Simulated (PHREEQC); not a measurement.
TMAH is added in steps, without added water, to 1 kg of water holding 0.0061 mol MnSO4, 0.00059 mol MgSO4 and 0.052 mol NaHCO3, at 79 °C. No oxygen is let in. CO2 from the air is kept out. Only these solids could form: Brucite, Rhodochrosite, Pyrochroite, Nesquehonite, Mirabilite, Epsomite, Nahcolite, Natron.

Base run: PHREEQC, ion-association model, wateq4f.dat. Each further column changes one thing. The table gives pH.

| TMAH added (mol) | base | diluted 100-fold with water | diluted 5-fold with water | diluted 10-fold with water | no solid may form |
|---|---|---|---|---|---|
| 0 | 7.01 | 7.22 | 7.08 | 7.10 | 7.37 |
| 0.0038 | 7.37 | 10.13 | 9.14 | 9.65 | 7.71 |
| 0.0076 | 7.91 | 10.44 | 9.71 | 10.14 | 8.08 |
| 0.0133 | 8.47 | 10.68 | 10.23 | 10.50 | 8.51 |
| 0.0171 | 8.70 | 10.79 | 10.44 | 10.65 | 8.72 |
| 0.0209 | 8.90 | 10.87 | 10.60 | 10.76 | 8.91 |
| 0.0247 | 9.06 | 10.94 | 10.71 | 10.84 | 9.07 |
| 0.0304 | 9.27 | 11.02 | 10.84 | 10.95 | 9.30 |
| 0.0342 | 9.42 | 11.07 | 10.91 | 11.00 | 9.46 |
| 0.038 | 9.57 | 11.11 | 10.97 | 11.05 | 9.61 |

(CH3)4N+ isn't in the database: it is added as a free cation with an ion size of 4 Å. Constants without temperature data keep their 25 °C values here. In at least one series the solution becomes supersaturated in solids that the run did not let form, among them Brucite, Rhodochrosite.
